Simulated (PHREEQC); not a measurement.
PHREEQC input (ion-association model, phreeqc.dat):

```
SOLUTION 1
  temp 60
  units mmol/kgw
  pH 7 charge
  S(6) 74.38
  Zn 39
  Na 0.76
  Mn(2) 35
END
```

Output (species under 1e-10 mol/kgw left out):

```
Initial solution 1.

-----------------------------Solution composition------------------------------

	Elements           Molality       Moles

	Mn(2)             3.500e-02   3.500e-02
	Na                7.600e-04   7.600e-04
	S(6)              7.438e-02   7.438e-02
	Zn                3.900e-02   3.900e-02

----------------------------Description of solution----------------------------

                                       pH  =   5.330      Charge balance
                                       pe  =   4.000
    Specific Conductance (µS/cm,  60°C)  = 11052
                        Density (g/cm³)  =   0.99430
                               Volume (L)  =   1.01743
                        Activity of water  =   0.998
                 Ionic strength (mol/kgw)  =   1.439e-01
                       Mass of water (kg)  =   1.000e+00
                 Total alkalinity (eq/kg)  =   5.856e-14
                       Temperature (°C)  =  60.00
                  Electrical balance (eq)  =  -2.160e-11
 Percent error, 100*(Cat-|An|)/(Cat+|An|)  =  -0.00
                               Iterations  =  21
                                  Total H  = 1.110125e+02
                                  Total O  = 5.580376e+01

----------------------------Distribution of species----------------------------

                                               Log       Log       Log    mole V
   Species          Molality    Activity  Molality  Activity     Gamma  cm³/mol

   H+              5.848e-06   4.681e-06    -5.233    -5.330    -0.097      0.00
   OH-             2.864e-08   2.059e-08    -7.543    -7.686    -0.143     -3.34
   H2O             5.551e+01   9.982e-01     1.744    -0.001     0.000     18.32
Mn(2)         3.500e-02
   MnSO4           1.799e-02   1.859e-02    -1.745    -1.731     0.014     12.23
   Mn+2            1.701e-02   5.761e-03    -1.769    -2.239    -0.470    -17.96
   MnOH+           5.433e-07   4.058e-07    -6.265    -6.392    -0.127     (0)
Na            7.600e-04
   Na+             7.165e-04   5.377e-04    -3.145    -3.269    -0.125      0.15
   NaSO4-          4.354e-05   3.281e-05    -4.361    -4.484    -0.123     14.98
S(6)          7.438e-02
   SO4-2           3.249e-02   9.983e-03    -1.488    -2.001    -0.513     17.82
   MnSO4           1.799e-02   1.859e-02    -1.745    -1.731     0.014     12.23
   ZnSO4           1.676e-02   1.732e-02    -1.776    -1.761     0.014     17.98
   Zn(SO4)2-2      3.543e-03   1.104e-03    -2.451    -2.957    -0.506      8.21
   NaSO4-          4.354e-05   3.281e-05    -4.361    -4.484    -0.123     14.98
   HSO4-           1.432e-05   1.070e-05    -4.844    -4.971    -0.127     41.81
Zn            3.900e-02
   Zn+2            1.868e-02   5.816e-03    -1.729    -2.235    -0.507    -26.36
   ZnSO4           1.676e-02   1.732e-02    -1.776    -1.761     0.014     17.98
   Zn(SO4)2-2      3.543e-03   1.104e-03    -2.451    -2.957    -0.506      8.21
   ZnOH+           1.959e-05   1.463e-05    -4.708    -4.835    -0.127     (0)
   Zn(OH)2         3.221e-09   3.330e-09    -8.492    -8.478     0.014     (0)

------------------------------Saturation indices-------------------------------

  Phase               SI** log IAP   log K(333 K,   1 atm)

  H2(g)           -18.81    -21.94   -3.14  H2
  H2O(g)           -0.71     -0.00    0.71  H2O
  Hausmannite      -9.36     43.92   53.28  Mn3O4
  Manganite        -7.59     17.75   25.34  MnOOH
  O2(g)           -35.32    -38.38   -3.06  O2
  Pyrochroite      -6.78      8.42   15.20  Mn(OH)2
  Pyrolusite       -9.29     27.08   36.37  MnO2:H2O
  Zn(OH)2(e)       -3.08      8.42   11.50  Zn(OH)2

**For a gas, SI = log10(fugacity). Fugacity = pressure * phi / 1 atm.
  For ideal gases, phi = 1.
```

Precipitation was switched off in this run. At this temperature some constants are extrapolated from 25 °C, and those without enthalpy data are left unchanged. Rows of some solids may be left out of the saturation table. The pe isn't typed and stays at its default of 4, so the indices of metals, sulfur and redox gases mean little. The printed conductance leaves out ions that have no diffusion coefficient in the database. Solids whose constants lack an enthalpy keep their 25 °C log K in the table.
